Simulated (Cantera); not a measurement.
Reactions in the system Cr-N-O

Source: NASA polynomial tables (part measured, part estimated), evaluated in Cantera. Values are per mole of reaction as written; species without (g) are pure solids or liquids, kept so even where they would boil at 1 bar.

CrO₃(g) + NO₂(g) = CrN + 5 O(g)

| T (K) | ΔH° (kJ) | ΔS° (J/K) | ΔG° (kJ) | log10 K |
|---|---|---|---|---|
| 950 | 1412.8 | 385.9 | 1046.2 | -57.52 |
| 1100 | 1416.6 | 389.6 | 988.0 | -46.92 |
| 1250 | 1420.3 | 392.8 | 929.3 | -38.83 |
| 1400 | 1423.9 | 395.5 | 870.2 | -32.47 |
| 1550 | 1427.4 | 397.9 | 810.7 | -27.32 |
